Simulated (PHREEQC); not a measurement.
Part of a PHREEQC output (ion-association model, phreeqc.dat) (species under 1e-09 mol/kgw left out):

```
Initial solution 1.

-----------------------------Solution composition------------------------------

	Elements           Molality       Moles

	F                 1.823e-01   1.823e-01
	N(-3)             3.130e-02   3.130e-02
	Si                1.500e-02   1.500e-02

----------------------------Description of solution----------------------------

                                       pH  =   2.095      Charge balance
                                       pe  =   4.000
    Specific Conductance (µS/cm,  25°C)  = 5267
                        Density (g/cm³)  =   0.99933
                               Volume (L)  =   1.00522
                        Activity of water  =   0.998
                 Ionic strength (mol/kgw)  =   5.576e-02
                       Mass of water (kg)  =   1.000e+00
                 Total alkalinity (eq/kg)  =  -1.510e-01
                       Temperature (°C)  =  25.00
                  Electrical balance (eq)  =   1.103e-13
 Percent error, 100*(Cat-|An|)/(Cat+|An|)  =   0.00
                               Iterations  =  10
                                  Total H  = 1.112286e+02
                                  Total O  = 5.550622e+01

----------------------------Distribution of species----------------------------

                                               Log       Log       Log    mole V
   Species          Molality    Activity  Molality  Activity     Gamma  cm³/mol

   H+              9.463e-03   8.037e-03    -2.024    -2.095    -0.071      0.00
   H2O             5.551e+01   9.975e-01     1.744    -0.001     0.000     18.07
F             1.823e-01
   HF              7.903e-02   8.005e-02    -1.102    -1.097     0.006     12.50
   SiF6-2          1.500e-02   6.745e-03    -1.824    -2.171    -0.347     43.34
   F-              8.260e-03   6.641e-03    -2.083    -2.178    -0.095     -1.12
   HF2-            2.503e-03   2.040e-03    -2.601    -2.690    -0.089     22.25
N(-3)         3.130e-02
   NH4+            3.130e-02   2.481e-02    -1.504    -1.605    -0.101     18.12
   NH3             1.737e-09   1.759e-09    -8.760    -8.755     0.006     24.42
Si            1.500e-02
   SiF6-2          1.500e-02   6.745e-03    -1.824    -2.171    -0.347     43.34

------------------------------Saturation indices-------------------------------

  Phase               SI** log IAP   log K(298 K,   1 atm)

  Chalcedony       -7.36    -10.91   -3.55  SiO2
  H2(g)           -12.24    -15.34   -3.10  H2
  H2O(g)           -1.50     -0.00    1.50  H2O
  NH3(g)          -10.55     -8.75    1.80  NH3
  O2(g)           -58.81    -61.70   -2.89  O2
  Quartz           -6.93    -10.91   -3.98  SiO2
  SiO2(a)          -8.20    -10.91   -2.71  SiO2

**For a gas, SI = log10(fugacity). Fugacity = pressure * phi / 1 atm.
  For ideal gases, phi = 1.
```

**Question.** What share of the F does its main species hold, and what mean charge does dissolved F carry?

**Answer.** SiF6-2 holds 49 % of the F; over all its species the charge per F is -0.22.

This is a speciation only: nothing precipitates in the calculation. Complexes and solids missing from the database can't appear. SiF6-2 is the database's only silicon fluoride. Rows of some solids may be left out of the saturation table. The pe isn't typed and stays at its default of 4, so the indices of metals, sulfur and redox gases mean little. The printed conductance leaves out ions that have no diffusion coefficient in the database.
